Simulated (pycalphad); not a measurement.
**Invariant reactions of C-Hf**

All values are pycalphad results on the COST 507 light-alloy database (1999) (1 atm), not direct measurements. These are 1990s assessments: newer ones move some temperatures and phases. Kinetics are ignored, which matters at the lower temperatures.

```
type             reaction on cooling   T (K)  Hf in phase 1 (at.%)  Hf in phase 2 (at.%)  Hf in phase 3 (at.%)
----------  ------------------------  ------  --------------------  --------------------  --------------------
peritectic  FCC_A1 + LIQUID → HCP_A3  2649.1                  66.5                  86.0                  94.0
eutectic    LIQUID → HCP_A3 + BCC_A2  2479.5                  97.1                  98.6                 99.50
```

Phases 1 to 3 are ordered by rising Hf content. The map covers 500 K to 3300 K; reactions that its mapper missed or could not classify are not listed.

FCC_A1 is fcc; BCC_A2 is bcc; HCP_A3 is hcp. The fcc model also describes the rock-salt carbide or nitride (TiC, TiN, HfC).
